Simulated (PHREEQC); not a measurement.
Part of a PHREEQC output (ion-association model, phreeqc.dat) (species under 1e-09 mol/kgw left out):

```
Initial solution 1.

-----------------------------Solution composition------------------------------

	Elements           Molality       Moles

	P                 2.000e-03   2.000e-03

----------------------------Description of solution----------------------------

                                       pH  =   2.800      Charge balance
                                       pe  =   4.000
    Specific Conductance (µS/cm,  20°C)  = 543
                        Density (g/cm³)  =   0.99833
                               Volume (L)  =   1.00187
                        Activity of water  =   1.000
                 Ionic strength (mol/kgw)  =   1.653e-03
                       Mass of water (kg)  =   1.000e+00
                 Total alkalinity (eq/kg)  =  -2.000e-03
                       Temperature (°C)  =  20.00
                  Electrical balance (eq)  =  -9.825e-17
 Percent error, 100*(Cat-|An|)/(Cat+|An|)  =  -0.00
                               Iterations  =   8
                                  Total H  = 1.110184e+02
                                  Total O  = 5.551422e+01

----------------------------Distribution of species----------------------------

                                               Log       Log       Log    mole V
   Species          Molality    Activity  Molality  Activity     Gamma  cm³/mol

   H+              1.653e-03   1.585e-03    -2.782    -2.800    -0.018      0.00
   H2O             5.551e+01   9.999e-01     1.744    -0.000     0.000     18.05
P             2.000e-03
   H2PO4-          1.653e-03   1.581e-03    -2.782    -2.801    -0.019     33.33
   H3PO4           3.471e-04   3.472e-04    -3.460    -3.459     0.000     47.12
   HPO4-2          7.192e-08   6.022e-08    -7.143    -7.220    -0.077      6.89

------------------------------Saturation indices-------------------------------

  Phase               SI** log IAP   log K(293 K,   1 atm)

  H2(g)           -13.64    -16.73   -3.09  H2
  H2O(g)           -1.63     -0.00    1.63  H2O
  O2(g)           -57.71    -60.56   -2.85  O2

**For a gas, SI = log10(fugacity). Fugacity = pressure * phi / 1 atm.
  For ideal gases, phi = 1.
```

Problem. What share of the P does its main species hold, and what mean charge does dissolved P carry?

Solution. H2PO4- holds 83 % of the P; over all its species the charge per P is -0.83.

Precipitation was switched off in this run. Rows of some solids may be left out of the saturation table. The pe isn't typed and stays at its default of 4, so the indices of metals, sulfur and redox gases mean little.
